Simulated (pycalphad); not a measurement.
Computed with pycalphad from the COST 507 light-alloy database (1999), at 1 atm. The data set is of 1999 and partly superseded. Diffusion is slow at the low end, where real alloys seldom reach equilibrium.

Molar enthalpy of Si-66Zr (at.%) in equilibrium (SER reference):

```csv
T (K),H (kJ/mol),phases
2800,69.40,LIQUID
2600,61.98,LIQUID
2500,58.28,LIQUID
2400,9.52,SI3ZR5 + LIQUID
2200,-23.29,SIZR2 + SI3ZR5
2100,-26.49,SIZR2 + SI3ZR5
2000,-30.46,SIZR2 + SI2ZR3
1800,-36.65,SIZR2 + SI2ZR3
1600,-42.70,SIZR2 + SI2ZR3
1400,-48.61,SIZR2 + SI2ZR3
1200,-54.38,SIZR2 + SI2ZR3
1000,-60.00,SIZR2 + SI2ZR3
800,-65.47,SIZR2 + SI2ZR3
600,-70.76,SIZR2 + SI2ZR3
```

Cooling from 2500 K to 2200 K, across the freezing range, releases 81.6 kJ/mol, or 1170 J/g. The slope is 37 J/(mol K) in the liquid and 32 J/(mol K) just below the solidus, where it includes any heat of precipitation. Liquidus 2472 K, solidus 2200 K. Changes were sought between steps of 100 K, so a narrower field can be missed.

Database names, with the compositions (at.%) that they take in these runs: SI3ZR5: Zr 62 Si 38; SIZR2: Zr 67 Si 33; SI2ZR3: Zr 60 Si 40.
